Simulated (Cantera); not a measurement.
A perfectly stirred reactor is fed with C₂H₄ : O₂ : N₂ = 0.024 : 0.0012 : 1 (molar parts), equivalence ratio 60, at 1.01 bar; it is held at 1575 K, and followed from long to short residence time.

Computed with Cantera and GRI-Mech 3.0 (53 species, 325 reactions). GRI-Mech 3.0 was tuned for natural gas; its chemistry of ethylene as a main component is partial and can be far from experiment. GRI-Mech 3.0 stops at C3 and has no aromatics, soot or wall deposition, so with more carbon than oxygen in the feed, carbon stays in small species such as C2H2 where larger ones or solid carbon would form.

One state of this run: x C₂H₄ = 0.000336; x O₂ = 4.30e-5; x HCO = 1.51e-10; x CH₄ = 0.000702; x CH₂O = 6.03e-8; x CH₃ = 9.79e-6. x: mole fraction; the columns are a selection and need not sum to one.

Q: Which value of τ (s) does it belong to?
A. 0.13
B. 0.23
C. 0.0069
D. 0.41

A: B, 0.23
